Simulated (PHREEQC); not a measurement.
PHREEQC input (ion-association model, phreeqc.dat):

```
SOLUTION 1
  temp 20
  units mol/kgw
  pH 7 charge
  K 0.1801
  Si 0.017
  Na 0.034
  P 0.0067
END
```

Output (species under 1e-12 mol/kgw left out):

```
Initial solution 1.

-----------------------------Solution composition------------------------------

	Elements           Molality       Moles

	K                 1.801e-01   1.801e-01
	Na                3.400e-02   3.400e-02
	P                 6.700e-03   6.700e-03
	Si                1.700e-02   1.700e-02

----------------------------Description of solution----------------------------

                                       pH  =  13.228      Charge balance
                                       pe  =   4.000
    Specific Conductance (µS/cm,  20°C)  = 33461
                        Density (g/cm³)  =   1.01001
                               Volume (L)  =   1.00285
                        Activity of water  =   0.993
                 Ionic strength (mol/kgw)  =   2.451e-01
                       Mass of water (kg)  =   1.000e+00
                 Total alkalinity (eq/kg)  =   2.074e-01
                       Temperature (°C)  =  20.00
                  Electrical balance (eq)  =  -6.245e-17
 Percent error, 100*(Cat-|An|)/(Cat+|An|)  =  -0.00
                               Iterations  =  12
                                  Total H  = 1.112182e+02
                                  Total O  = 5.576689e+01

----------------------------Distribution of species----------------------------

                                               Log       Log       Log    mole V
   Species          Molality    Activity  Molality  Activity     Gamma  cm³/mol

   OH-             1.659e-01   1.148e-01    -0.780    -0.940    -0.160     -3.65
   H2O             5.551e+01   9.931e-01     1.744    -0.003     0.000     18.05
K             1.801e-01
   K+              1.801e-01   1.257e-01    -0.745    -0.901    -0.156      9.20
   KHPO4-          1.362e-05   1.002e-05    -4.866    -4.999    -0.133     39.16
Na            3.400e-02
   Na+             3.400e-02   2.517e-02    -1.469    -1.599    -0.131     -1.14
   NaHPO4-         2.726e-06   2.005e-06    -5.564    -5.698    -0.133     49.94
P             6.700e-03
   PO4-3           6.538e-03   2.810e-04    -2.185    -3.551    -1.367    -19.28
   HPO4-2          1.460e-04   4.085e-05    -3.836    -4.389    -0.553      8.52
   KHPO4-          1.362e-05   1.002e-05    -4.866    -4.999    -0.133     39.16
   NaHPO4-         2.726e-06   2.005e-06    -5.564    -5.698    -0.133     49.94
   H2PO4-          5.451e-11   4.008e-11   -10.264   -10.397    -0.133     33.99
Si            1.700e-02
   H2SiO4-2        1.129e-02   3.303e-03    -1.947    -2.481    -0.534     (0)
   H3SiO4-         5.704e-03   4.021e-03    -2.244    -2.396    -0.152     28.25
   H4SiO4          1.826e-06   1.932e-06    -5.738    -5.714     0.025     52.53

------------------------------Saturation indices-------------------------------

  Phase               SI** log IAP   log K(293 K,   1 atm)

  Chalcedony       -2.10     -5.71   -3.61  SiO2
  H2(g)           -34.50    -37.58   -3.09  H2
  H2O(g)           -1.64     -0.00    1.63  H2O
  O2(g)           -16.01    -18.86   -2.85  O2
  Quartz           -1.65     -5.71   -4.06  SiO2
  SiO2(a)          -2.95     -5.71   -2.75  SiO2

**For a gas, SI = log10(fugacity). Fugacity = pressure * phi / 1 atm.
  For ideal gases, phi = 1.
```

No solid was allowed to form. Rows of some solids may be left out of the saturation table. The pe isn't typed and stays at its default of 4, so the indices of metals, sulfur and redox gases mean little. The printed conductance leaves out ions that have no diffusion coefficient in the database.
